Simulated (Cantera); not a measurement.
Source: NASA polynomial tables (part measured, part estimated), evaluated in Cantera. Values are per mole of reaction as written; species without (g) are pure solids or liquids, kept so even where they would boil at 1 bar. ZrN: taken at fixed stoichiometry.

2 N2O(g) + 3 Zr = NO2(g) + 3 ZrN, with ΔH° = -1224.7 kJ and ΔS° = -199.6 J/K at 300 K.

Task: How far is the shortcut ΔG° ≈ ΔH°(300 K) − T·ΔS°(300 K) from the full temperature-dependent value at 848, 1048, 1248, 1448, 1648, 1848, 2048, 2248, 2448, 2648 K?

Result: 
```csv
T (K),shortcut (kJ),full (kJ),difference (kJ),difference in log10 K,condensed phases
848,-1055.4,-1059.1,3.6,-0.22,"Zr(α), ZrN(s)"
1048,-1015.5,-1021.8,6.3,-0.31,"Zr(α), ZrN(s)"
1248,-975.6,-983.6,8.0,-0.33,"Zr(β), ZrN(s)"
1448,-935.6,-945.0,9.3,-0.34,"Zr(β), ZrN(s)"
1648,-895.7,-906.9,11.2,-0.36,"Zr(β), ZrN(s)"
1848,-855.8,-869.3,13.5,-0.38,"Zr(β), ZrN(s)"
2048,-815.8,-832.0,16.1,-0.41,"Zr(β), ZrN(s)"
2248,-775.9,-791.2,15.3,-0.36,"Zr(l), ZrN(s)"
2448,-736.0,-748.2,12.2,-0.26,"Zr(l), ZrN(s)"
2648,-696.1,-705.1,9.1,-0.18,"Zr(l), ZrN(s)"
```
The shortcut ignores heat capacities and the phase changes listed.
